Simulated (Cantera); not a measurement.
Cantera run:

```python
import numpy as np
import cantera as ct

gas_names = """
    C CH CH2 CH3 CH2OH CH3O CH4 CH3OH CN CO CO2 COOH C2 C2H CHCO,ketyl C2H2,acetylene C2H2,vinylidene
    CH2CO,ketene C2H3,vinyl CH3CN CH3CO,acetyl C2H4 C2H4O,ethylen CH3CHO,ethanal CH3COOH (HCOOH)2 C2H5
    C2H6 CH3OCH3 C2H5OH CCN CNC C2N2 C2O C3 C3H3,propargyl C3H4,allene C3H4,propyne C3H4,cyclo-
    C3H5,allyl C3H6,propylene C3H6,cyclo- C3H6O C3H7,n-propyl C3H7,i-propyl C3H8 C3H8O,1propanol
    C3H8O,2propanol C3O2 C4 C4H2 C4H4,1,3-cyclo- C4H6,butadiene C4H6,2-butyne C4H6,cyclo- C4H8,1-butene
    C4H8,cis2-buten C4H8,tr2-butene C4H8,isobutene C4H8,cyclo- (CH3COOH)2 C4H9,n-butyl C4H9,i-butyl
    C4H9,s-butyl C4H9,t-butyl C4H10,isobutane C4H10,n-butane C4N2 C5 C5H6,1,3cyclo- C5H8,cyclo-
    C5H10,1-pentene C5H10,cyclo- C5H11,pentyl C5H11,t-pentyl C5H12,n-pentane C5H12,i-pentane
    CH3C(CH3)2CH3 C6H2 C6H5,phenyl C6H5O,phenoxy C6H6 C6H5OH,phenol C6H10,cyclo- C6H12,1-hexene
    C6H12,cyclo- C6H13,n-hexyl C7H7,benzyl C7H8 C7H8O,cresol C7H14,1-heptene C7H15,n-heptyl
    C7H16,n-heptane C8H8,styrene C8H10,ethylbenz C8H16,1-octene C8H17,n-octyl C8H18,isooctane
    C8H18,n-octane C9H19,n-nonyl C10H8,naphthale C10H21,n-decyl C12H9,o-bipheny C12H10,bipheny Cu CuO
    Cu2 H HCN HCO HCCN HNC HNCO HNO HNO2 HNO3 HO2 H2 HCHO,formaldehy HCOOH H2O H2O2 N NCO NH NH2 NH3
    NH2OH NO NO2 NO3 N2 N2H2 N2H4 N2O O OH O2 O3
""".split()
cond_names = """
    C(gr) C6H6(L) C7H8(L) C8H18(L),n-octa Cu(cr) Cu(L) CuO(s) CuO2H2(s) Cu2O(s) Cu2O(L) H2O(s) H2O(L)
""".split()


def load(file, names, dense=False):
    # The tables refer to 1 bar. Condensed volumes are neglected.
    table = {s.name: s for s in ct.Species.list_from_file(file)}
    out = []
    for n in names:
        d = dict(table[n].input_data)
        d["thermo"] = dict(d["thermo"], **{"reference-pressure": 1e5})
        if dense:
            d["equation-of-state"] = {"model": "constant-volume", "density": "1e6 g/cm^3"}
        out.append(ct.Species.from_dict(d))
    return out


gas = ct.Solution(thermo="ideal-gas", species=load("nasa_gas.yaml", gas_names))
cond = {s.name: ct.Solution(thermo="fixed-stoichiometry", species=[s], name=s.name)
        for s in load("nasa_condensed.yaml", cond_names, dense=True)}
atoms = {
    'Cu': {'Cu': 1},
    'NH3': {'N': 1, 'H': 3},
    'CO': {'C': 1, 'O': 1},
}
top_T = {'C(gr)': 4500, 'CuO(s)': 1390}  # K; cautious upper limits of use, not melting points


def equilibrate(T, P, feed):
    n = {}
    for name, mol in feed.items():
        for a, k in atoms[name].items():
            n[a] = n.get(a, 0.0) + k * mol
    gas.TPX = T, P, n
    mass = sum(n.values()) * gas.mean_molecular_weight
    gas.equilibrate("TP")
    valid = [c for c in cond.values() if c.min_temp <= T <= top_T.get(c.name, c.max_temp)]
    mix = ct.Mixture([(gas, mass / gas.mean_molecular_weight)] + [(c, 0.0) for c in valid])
    mix.T, mix.P = T, P
    mix.equilibrate("TP", solver="vcs", rtol=1e-11, max_steps=5000)
    return mix


results = []
feed = {'Cu': 1, 'NH3': 0.11, 'CO': 1.9}  # mol
P = 5000  # Pa
for T in [1225, 1250, 1275, 1300, 1325, 1350, 1375, 1400, 1425, 1450, 1475, 1500, 1525, 1550]:
    mix = equilibrate(T, P, feed)
    results.append((T, P, feed, dict(zip(mix.species_names, mix.species_moles))))
    x = sorted(zip(gas.X, gas.species_names), reverse=True)
    print(f"T = {T:g} K  P = {P:g} Pa  gas = {mix.phase_moles(0):.4g} mol")
    print("   x: " + "  ".join(f"{s} {v:.3e}" for v, s in x if v > 1e-05))
    print("   condensed (mol): " + ("  ".join(f"{mix.phase(i).name} {mix.phase_moles(i):.4g}"
          for i in range(1, mix.n_phases) if mix.phase_moles(i) > 1e-12) or "none"))
```

Output:

```
T = 1225 K  P = 5000 Pa  gas = 2.119 mol
   x: CO 8.956e-01  H2 7.780e-02  N2 2.596e-02  CO2 5.370e-04  H2O 6.849e-05
   condensed (mol): C(gr) 0.001265  Cu(cr) 1
T = 1250 K  P = 5000 Pa  gas = 2.119 mol
   x: CO 8.958e-01  H2 7.780e-02  N2 2.595e-02  CO2 3.861e-04  H2O 5.248e-05
   condensed (mol): C(gr) 0.0009101  Cu(cr) 1
T = 1275 K  P = 5000 Pa  gas = 2.119 mol
   x: CO 8.959e-01  H2 7.780e-02  N2 2.595e-02  CO2 2.813e-04  H2O 4.064e-05
   condensed (mol): C(gr) 0.0006607  Cu(cr) 1
T = 1300 K  P = 5000 Pa  gas = 2.119 mol
   x: CO 8.960e-01  H2 7.781e-02  N2 2.594e-02  CO2 2.076e-04  H2O 3.178e-05
   condensed (mol): C(gr) 0.0004823  Cu(cr) 1
T = 1325 K  P = 5000 Pa  gas = 2.12 mol
   x: CO 8.960e-01  H2 7.781e-02  N2 2.594e-02  CO2 1.550e-04  H2O 2.508e-05  HCN 1.172e-05
   condensed (mol): C(gr) 0.0003521  Cu(cr) 1
T = 1350 K  P = 5000 Pa  gas = 2.12 mol
   x: CO 8.961e-01  H2 7.781e-02  N2 2.594e-02  CO2 1.171e-04  H2O 1.998e-05  HCN 1.464e-05
   condensed (mol): C(gr) 0.0002551  Cu(cr) 1
T = 1375 K  P = 5000 Pa  gas = 2.12 mol
   x: CO 8.961e-01  H2 7.781e-02  N2 2.594e-02  CO2 8.935e-05  HCN 1.813e-05  Cu 1.646e-05  H2O 1.604e-05
   condensed (mol): C(gr) 0.0001808  Cu(L) 1
T = 1400 K  P = 5000 Pa  gas = 2.12 mol
   x: CO 8.961e-01  H2 7.780e-02  N2 2.593e-02  CO2 6.889e-05  Cu 2.698e-05  HCN 2.229e-05  H2O 1.298e-05
   condensed (mol): C(gr) 0.0001221  Cu(L) 0.9999
T = 1425 K  P = 5000 Pa  gas = 2.12 mol
   x: CO 8.961e-01  H2 7.780e-02  N2 2.593e-02  CO2 5.362e-05  Cu 4.344e-05  HCN 2.720e-05  H2O 1.059e-05
   condensed (mol): C(gr) 7.411e-05  Cu(L) 0.9999
T = 1450 K  P = 5000 Pa  gas = 2.12 mol
   x: CO 8.961e-01  H2 7.779e-02  N2 2.593e-02  Cu 6.878e-05  CO2 4.211e-05  HCN 3.296e-05  H 1.180e-05
   condensed (mol): C(gr) 3.311e-05  Cu(L) 0.9999
T = 1475 K  P = 5000 Pa  gas = 2.12 mol
   x: CO 8.961e-01  H2 7.779e-02  N2 2.592e-02  Cu 1.072e-04  HCN 3.890e-05  CO2 3.403e-05  H 1.618e-05
   condensed (mol): Cu(L) 0.9998
T = 1500 K  P = 5000 Pa  gas = 2.12 mol
   x: CO 8.960e-01  H2 7.778e-02  N2 2.592e-02  Cu 1.645e-04  HCN 3.828e-05  CO2 3.304e-05  H 2.195e-05
   condensed (mol): Cu(L) 0.9997
T = 1525 K  P = 5000 Pa  gas = 2.12 mol
   x: CO 8.960e-01  H2 7.777e-02  N2 2.592e-02  Cu 2.488e-04  HCN 3.766e-05  CO2 3.214e-05  H 2.950e-05
   condensed (mol): Cu(L) 0.9995
T = 1550 K  P = 5000 Pa  gas = 2.121 mol
   x: CO 8.958e-01  H2 7.776e-02  N2 2.592e-02  Cu 3.712e-04  H 3.928e-05  HCN 3.706e-05  CO2 3.131e-05
   condensed (mol): Cu(L) 0.9992
```

Equilibrium computed with Cantera from the NASA thermochemical tables; the gas is ideal and each condensed phase is pure.
